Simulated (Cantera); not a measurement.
A closed system holds: 1 mol CHF3, 0.17 mol H2, equilibrated at 2525 °C and 750 Torr.

These are equilibrium values from Cantera (NASA tables, ideal gas, pure condensed phases), not measurements of a reactor. Candidate condensed phases: C, C6H6, C7H8, C8H18; 95 gas species. The tables' values for C2F4 are old estimates; treat these amounts as uncertain. Gases not in the tables: C2F6 and larger saturated fluorocarbons. Rates play no part.

Base state: HF 0.605, CF2 0.226, F 0.114, CF4 0.0359, CF3 0.0110, CF 0.00835, H 0.000147, C2F2 6.85e-5 (mole fractions); condensed: C(graphite).

Problem. What changes in the equilibrium state with this change: temperature from 2525 °C to 3225 °C?

Solution. 
```json
[
 {"species": "HF", "before": "0.605", "after": "0.455"},
 {"species": "F", "before": "0.114", "after": "0.329"},
 {"species": "CF", "before": "0.00835", "after": "0.0913"},
 {"species": "CF2", "before": "0.226", "after": "0.0789"},
 {"species": "C3", "before": "3.08e-5", "after": "0.0288"},
 {"species": "CF4", "before": "0.0359", "after": "4.52e-5"},
 {"species": "CF3", "before": "0.0110", "after": "0.000488"},
 {"species": "C5", "before": "2.93e-7", "after": "0.00192"},
 {"species": "C4", "before": "5.62e-8", "after": "0.000334"},
 {"species": "C2", "before": "3.01e-6", "after": "0.00323"},
 {"species": "C2H", "before": "6.13e-7", "after": "0.000432"},
 {"species": "C", "before": "6.45e-6", "after": "0.00293"},
 {"species": "C(graphite), mol", "before": "0.377", "after": "0.192"}
]
```
